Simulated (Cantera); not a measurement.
An isothermal, constant-pressure homogeneous reactor starts with 53.4 % CH4, 45.9 % CO2, 0.747 % N2, at 1448 K and 500000 Pa.

Model: GRI-Mech 3.0 (53 species, 325 reactions), integrated in Cantera.

Question: Predict: x(CH4) at 6.00 s; x(CO2) at 6.00 s; x(C2H6) at 6.00 s; x(CH3) at 6.00 s.

Answer: 
```json
{
 "x(CH4) at 6.00 s": "0.155 (gas-phase equilibrium 0.0379)",
 "x(CO2) at 6.00 s": "0.107 (gas-phase equilibrium 0.000120)",
 "x(C2H6) at 6.00 s": "0.000340 (gas-phase equilibrium 8.23e-6)",
 "x(CH3) at 6.00 s": "2.95e-5 (gas-phase equilibrium 4.57e-6)"
}
```
